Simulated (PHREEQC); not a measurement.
Part of a PHREEQC output (ion-association model, wateq4f.dat) (species under 1e-09 mol/kgw left out):

```
Initial solution 1.

-----------------------------Solution composition------------------------------

	Elements           Molality       Moles

	Cl                9.300e-02   9.300e-02
	Mn(2)             1.300e-02   1.300e-02
	S(-2)             2.500e-03   2.500e-03

----------------------------Description of solution----------------------------

                                       pH  =   1.257      Charge balance
                                       pe  =   4.000
                        Activity of water  =   0.997
                 Ionic strength (mol/kgw)  =   1.026e-01
                       Mass of water (kg)  =   1.000e+00
                 Total alkalinity (eq/kg)  =  -6.700e-02
                       Temperature (°C)  =  16.00
                  Electrical balance (eq)  =   1.910e-17
 Percent error, 100*(Cat-|An|)/(Cat+|An|)  =   0.00
                               Iterations  =   9
                                  Total H  = 1.110844e+02
                                  Total O  = 5.550622e+01

----------------------------Distribution of species----------------------------

                                               Log       Log       Log    mole V
   Species          Molality    Activity  Molality  Activity     Gamma  cm³/mol

   H+              6.700e-02   5.537e-02    -1.174    -1.257    -0.083      0.00
   H2O             5.551e+01   9.970e-01     1.744    -0.001     0.000     18.04
Cl            9.300e-02
   Cl-             9.127e-02   6.984e-02    -1.040    -1.156    -0.116     (0)
   MnCl+           1.651e-03   1.295e-03    -2.782    -2.888    -0.106     (0)
   MnCl2           3.855e-05   3.948e-05    -4.414    -4.404     0.010     (0)
   MnCl3-          9.684e-07   7.593e-07    -6.014    -6.120    -0.106     (0)
Mn(2)         1.300e-02
   Mn+2            1.131e-02   4.551e-03    -1.947    -2.342    -0.395     (0)
   MnCl+           1.651e-03   1.295e-03    -2.782    -2.888    -0.106     (0)
   MnCl2           3.855e-05   3.948e-05    -4.414    -4.404     0.010     (0)
   MnCl3-          9.684e-07   7.593e-07    -6.014    -6.120    -0.106     (0)
S(-2)         2.500e-03
   H2S             2.500e-03   2.560e-03    -2.602    -2.592     0.010     (0)
   HS-             5.170e-09   3.942e-09    -8.287    -8.404    -0.118     (0)

------------------------------Saturation indices-------------------------------

  Phase               SI** log IAP   log K(289 K,   1 atm)

  Birnessite      -32.92     10.68   43.60  MnO2
  H2(g)           -10.51    -13.62   -3.11  H2
  H2O(g)           -1.75     -0.00    1.75  H2O
  H2S(g)           -1.70     -2.59   -0.89  H2S
  Hausmannite     -52.30     11.02   63.33  Mn3O4
  Manganite       -19.91      5.43   25.34  MnOOH
  MnCl2:4H2O       -6.97     -4.66    2.31  MnCl2:4H2O
  MnS(Green)      -13.42     -9.49    3.93  MnS
  Nsutite         -31.88     10.68   42.56  MnO2
  O2(g)           -65.31    -68.13   -2.82  O2
  Pyrochroite     -15.03      0.17   15.20  Mn(OH)2
  Pyrolusite      -32.18     10.68   42.87  MnO2
  Sulfur            2.86    -12.34  -15.21  S

**For a gas, SI = log10(fugacity). Fugacity = pressure * phi / 1 atm.
  For ideal gases, phi = 1.
```

Q: What share of the Mn does its main species hold, and what mean charge does dissolved Mn carry?

A: Mn+2 holds 87 % of the Mn; over all its species the charge per Mn is 1.87.

This is a speciation only: nothing precipitates in the calculation. The polysulfide entries of wateq4f.dat were taken out for this run. Rows of some solids may be left out of the saturation table. The pe isn't typed and stays at its default of 4, so the indices of metals, sulfur and redox gases mean little. Solids whose constants lack an enthalpy keep their 25 °C log K in the table.
